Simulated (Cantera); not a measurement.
# Stirred combustor or abatement burner

A perfectly stirred reactor is fed with 5.00 % C₂H₄, 20.0 % O₂, 75.0 % N₂, equivalence ratio 0.75, at 2.80 bar; it is adiabatic with a 750 K inlet, and is followed from long to short residence time, starting on the burning branch (τ in s: 0.025, 0.012, 0.0053, 0.0024, 0.0011, 0.00051, 0.00023, 0.00011, 4.9e-05, 2.2e-05).

Cantera simulation using GRI-Mech 3.0 (53 species, 325 reactions); the numbers are that mechanism's predictions, not measurements. GRI-Mech 3.0 was tuned for natural gas; its chemistry of ethylene as a main component is partial and can be far from experiment.

```csv
τ (s),T (K),x C₂H₄,x O₂,x CH₂O,x CH₂,x CH₄,x CH₂CO
0.025,2384,1.18e-6,0.0489,1.33e-7,4.84e-8,2.68e-8,3.38e-7
0.012,2381,2.32e-6,0.0497,2.68e-7,9.84e-8,5.16e-8,7.04e-7
0.0053,2372,4.79e-6,0.0507,5.66e-7,2.11e-7,1.01e-7,1.60e-6
0.0024,2353,9.12e-6,0.0517,1.11e-6,4.24e-7,1.77e-7,3.54e-6
0.0011,2319,1.63e-5,0.0531,2.06e-6,7.97e-7,2.88e-7,7.60e-6
0.00051,2270,2.80e-5,0.0548,3.68e-6,1.41e-6,4.61e-7,1.56e-5
0.00023,2206,4.96e-5,0.0570,6.69e-6,2.45e-6,8.15e-7,3.11e-5
0.00011,2135,8.77e-5,0.0595,1.19e-5,4.10e-6,1.59e-6,5.70e-5
4.9e-5,2047,0.000178,0.0634,2.38e-5,7.38e-6,4.01e-6,0.000111
2.2e-5,1947,0.000415,0.0699,5.33e-5,1.42e-5,1.30e-5,0.000231
```
x: mole fraction; the columns are a selection and need not sum to one.
